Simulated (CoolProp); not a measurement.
A simple Rankine cycle with isopentane: condensing at 296.15 K, boiler at 2.17 MPa, turbine inlet 447.1 K, turbine efficiency 0.6, pump efficiency 0.7, no recuperator. Each further row changes one setting.

Values from CoolProp's reference Helmholtz-energy equation of state, Lemmon 2006. It is a short technical equation, of lower accuracy than the large ones.

| case | thermal efficiency (%) | net work (kJ/kg) | heat in (kJ/kg) | turbine exit temperature (K) | volume ratio over the turbine |
|---|---|---|---|---|---|
| as stated | 12.7 | (withheld) | 589 | 385.6 | 31.6 |
| turbine inlet 467.1 K | 12.5 | (withheld) | 646 | 409.4 | (withheld) |
| condensing temperature 288.15 K | 13.5 | 81.8 | (withheld) | 381.8 | 42.3 |
| boiler pressure 1.52 MPa | 11.7 | 71.8 | (withheld) | 398.4 | (withheld) |
| turbine efficiency 0.5 | (withheld) | 61.4 | 589 | 392.0 | (withheld) |

**Question.** Some entries are withheld; supply them.

**Answer.** 
- as stated, net work (kJ/kg): 74.6
- turbine inlet 467.1 K, net work (kJ/kg): 81.1
- turbine inlet 467.1 K, volume ratio over the turbine: 29.5
- condensing temperature 288.15 K, heat in (kJ/kg): 607
- boiler pressure 1.52 MPa, heat in (kJ/kg): 613
- boiler pressure 1.52 MPa, volume ratio over the turbine: 19.5
- turbine efficiency 0.5, thermal efficiency (%): 10.4
- turbine efficiency 0.5, volume ratio over the turbine: 32.2
